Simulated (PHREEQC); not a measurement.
NH3 is added in steps, without added water, to 1 kg of water holding 0.032 mol HBr and 0.0098 mol AlCl3, at 25 °C. O2 is buffered at 0.21 atm. The system is closed to CO2. Precipitation was switched off in this run.

Base run: PHREEQC, ion-association model, wateq4f.dat. Each further column changes one thing. The table gives pH.

```csv
NH3 added (mol),base,diluted 5-fold with water,temperature from 25 to 85 °C,solids may form
0,1.58,2.24,1.58,1.58
0.011,1.76,6.03,1.77,1.76
0.022,2.08,9.03,2.08,2.08
0.0385,5.12,___,___,3.81
0.0495,5.79,9.69,4.41,3.90
0.0605,6.29,9.81,___,4.28
0.0715,7.31,9.90,___,8.55
0.088,8.71,___,___,8.97
0.099,8.93,10.07,7.43,___
0.11,9.08,10.12,7.57,9.23
```

Fill in the missing entries.


- 0.0385, diluted 5-fold with water: 9.53
- 0.0385, temperature from 25 to 85 °C: 3.63
- 0.0605, temperature from 25 to 85 °C: 5.25
- 0.0715, temperature from 25 to 85 °C: 6.10
- 0.088, diluted 5-fold with water: 10.01
- 0.088, temperature from 25 to 85 °C: 7.21
- 0.099, solids may form: 9.12

In at least one series the solution becomes supersaturated in solids that the run did not let form, among them Boehmite. At this temperature some constants are extrapolated from 25 °C, and those without enthalpy data are left unchanged.  Solids allowed in the column 'solids may form': Boehmite.
